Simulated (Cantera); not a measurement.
Feed: 1 mol C₂H₂, 0.083 mol O₂, 27 mol N₂, 0.00021 mol H₂S, held at 1.10 mbar.

These are equilibrium values from Cantera (NASA tables, ideal gas, pure condensed phases), not measurements of a reactor. Candidate condensed phases: C, C₆H₆, C₇H₈, C₈H₁₈, H₂O, H₂SO₄, S; 150 gas species. Rates play no part.

x: gas mole fraction; n: condensed amount in mol.

```tsv
T (K)	x N₂	x H	x H₂	x CO	x HCN	x CN	x C₃	n C(graphite)
1698	0.958	0.000813	0.0347	0.00589	…	1.59e-7	3.81e-12	1.81
1773	0.957	0.00159	0.0342	0.00589	…	5.86e-7	4.50e-11	1.81
1848	0.956	0.00292	0.0333	0.00588	…	1.94e-6	4.34e-10	1.79
1923	0.955	0.00507	0.0319	0.00588	…	5.85e-6	3.50e-9	1.78
1998	0.953	0.00836	0.0299	0.00587	…	1.62e-5	2.40e-8	1.76
2073	0.951	0.0130	0.0271	0.00585	…	4.16e-5	1.43e-7	1.74
2148	0.947	0.0193	0.0235	0.00584	…	1.00e-4	7.46e-7	1.71
2223	0.943	0.0268	0.0192	0.00581	…	0.000226	3.48e-6	1.69
2298	0.939	0.0350	0.0147	0.00579	0.00480	0.000484	1.47e-5	1.66
2373	0.934	0.0430	0.0104	0.00576	0.00500	0.000988	5.61e-5	1.63
2448	0.930	0.0498	0.00687	0.00574	0.00496	0.00193	0.000198	1.59
2523	0.925	0.0549	0.00429	0.00572	0.00472	0.00361	0.000644	1.50
```

Problem. Fill in the missing entries.

Solution. 
- 1698, x HCN: 0.000661
- 1773, x HCN: 0.000972
- 1848, x HCN: 0.00138
- 1923, x HCN: 0.00188
- 1998, x HCN: 0.00247
- 2073, x HCN: 0.00312
- 2148, x HCN: 0.00378
- 2223, x HCN: 0.00437
